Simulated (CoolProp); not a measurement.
The fluid at 298.15 K and 0.0953 MPa flows at 0.079 m/s in a round tube of 1 mm bore and 15 µm roughness, fully developed (64/Re and Nu = 3.66 if laminar; Colebrook and Gnielinski if turbulent). The same conditions are run with several fluids, on thermodynamics alone (safety and materials aside).

Values from CoolProp's reference Helmholtz-energy equation of state of each fluid (ammonia: Gao 2020; R124: de Vries 1995; CHF3 (R23): Penoncello 2003; c-C4F8 (RC318): Platzer 1990; CH2F2 (R32): Tillner-Roth 1997). The equations of Platzer and Polt are older, rougher fits.

```tsv
fluid	Reynolds number	Darcy friction factor	pressure drop (Pa/m)	heat-transfer coefficient (W/(m² K))	mass flow (kg/h)
ammonia	5.18	12.4	25.5	?	0.000148
R124	33.0	1.94	32.6	48.1	0.00120
CHF3 (R23)	?	4.46	?	49.9	0.000606
c-C4F8 (RC318)	55.5	1.15	28.5	44.2	0.00177
CH2F2 (R32)	12.0	5.35	33.8	49.8	0.000452
```

### Question
Fill in the missing entries.

### Answer

- ammonia, heat-transfer coefficient (W/(m² K)): 91.2
- CHF3 (R23), Reynolds number: 14.4
- CHF3 (R23), pressure drop (Pa/m): 37.7

Transport values come from each fluid's own correlations; those of R124, c-C4F8 (RC318), CH2F2 (R32) are estimates that may be off by 10 % or more.
